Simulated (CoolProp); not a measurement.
A single-stage vapour-compression cycle with the fluid: evaporating at 272.15 K (dew point), condensing at 342.15 K (bubble point), superheat 10 K, subcooling 8 K, compressor efficiency 0.8, no pressure losses. The same conditions are run with several fluids, on thermodynamics alone (safety and materials aside).

Computed with CoolProp (reference Helmholtz-energy equation of state of each fluid (R1234ze(E): Thol 2016; cis-2-butene: Lemmon 2005; the fluoroketone C6F12O (FK-5-1-12): McLinden 2015; R11: Jacobsen 1992; R152A: Outcalt 1996; n-butane: Bücker 2006)).

Question: Rank R1234ze(E), cis-2-butene, the fluoroketone C6F12O (FK-5-1-12), R11, R152A, n-butane by cooling COP, highest first.

Answer: R11 (2.58), cis-2-butene (2.48), n-butane (2.36), R152A (2.32), R1234ze(E) (2.15), the fluoroketone C6F12O (FK-5-1-12) (1.74)

```
fluid                                pressure ratio  discharge temperature (K)  refrigerating effect (kJ/kg)  volumetric capacity (kJ/m³)
-----------------------------------  --------------  -------------------------  ----------------------------  ---------------------------
R1234ze(E)                                     7.55                      356.3                           106                         1150
cis-2-butene                                   8.56                      368.7                           292                          607
the fluoroketone C6F12O (FK-5-1-12)            16.3                      342.2                          41.6                         67.1
R11                                            10.3                      379.6                           141                          323
R152A                                          7.24                      382.3                           205                         1580
n-butane                                       7.96                      353.0                           249                          635
```

The compression ends wet for: the fluoroketone C6F12O (FK-5-1-12).
